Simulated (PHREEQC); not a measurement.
A made-up water analysis in mmol/kgw, 19 °C, pH 6.59, pe 0.2:

```
constituent           mmol/kgw
--------------------  --------
Na                       0.102
K                     1.58e-05
Ca                       0.211
Mg                      0.0205
Cl                       0.065
S(6)                     0.093
Alkalinity (meq/kgw)     0.308
Si                     0.00189
Mn(2)                 0.000363
B                      0.00152
Ba                     0.00419
Fe(2)                 0.000538
```

Na is adjusted to close the charge balance.
Valence states are taken as typed.

The numbers come from PHREEQC with the ion-association model, phreeqc.dat.

Each row changes one thing in this solution. No solid was allowed to form.

```
case                                               CO2 (mol/kgw)  CaSO4 (mol/kgw)  CaHCO3+ (mol/kgw)  MgSO4 (mol/kgw)  CO3-2 (mol/kgw)  NaSO4- (mol/kgw)  SI of Barite (BaSO4)  SI of Quartz (SiO2)
-------------------------------------------------  -------------  ---------------  -----------------  ---------------  ---------------  ----------------  --------------------  -------------------
as made                                                 0.000187          2.45e-6            6.44e-7          2.80e-7          5.43e-8           3.26e-8                 +0.35                -1.65
pH from 6.59 to 6.29 at the same alkalinity             0.000374          2.45e-6            6.45e-7          2.80e-7          2.72e-8           3.26e-8                 +0.35                -1.65
temperature from 19 to 45 °C at the same typed pH       0.000148          2.88e-6            8.67e-7          5.14e-7          8.43e-8           3.77e-8                 +0.11                -2.02
K from 1.58e-05 to 4.74e-05 mmol/kgw                    0.000187          2.45e-6            6.44e-7          2.80e-7          5.43e-8           3.26e-8                 +0.35                -1.65
pH from 6.59 to 7.09 at the same alkalinity              5.90e-5          2.45e-6            6.43e-7          2.80e-7          1.71e-7           3.26e-8                 +0.35                -1.65
```

Some of these states are supersaturated (in Barite, for instance). Constants without temperature data keep their 25 °C values here.
